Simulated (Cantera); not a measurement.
Standard-state values (1 bar) from the NASA 1993 polynomials, evaluated with Cantera. Values are per mole of reaction as written; species without (g) are pure solids or liquids, kept so even where they would boil at 1 bar. VN, VO: taken at fixed stoichiometry.

### Question
Between 300 and 1025 K, where is each reaction favourable under standard conditions?
- 3 V2O4 = 2 VO + 2 V2O5
- 2 VN + 3 H2O(g) = 2 V + 2 NH3(g) + 3 O(g)
- H2O2(g) + VN = H2(g) + NO2(g) + V

### Answer
- 3 V2O4 = 2 VO + 2 V2O5: ΔG° is 308 kJ at 300 K and 331 kJ at 1025 K; it stays positive (K < 1). ΔH° is 421 kJ and ΔS° 87 J/K at 1025 K.
- 2 VN + 3 H2O(g) = 2 V + 2 NH3(g) + 3 O(g): ΔG° is 1730 kJ at 300 K and 1520 kJ at 1025 K; it stays positive (K < 1). ΔH° is 1819 kJ and ΔS° 291 J/K at 1025 K.
- H2O2(g) + VN = H2(g) + NO2(g) + V: ΔG° is 349 kJ at 300 K and 254 kJ at 1025 K; it stays positive (K < 1). ΔH° is 389 kJ and ΔS° 132 J/K at 1025 K.
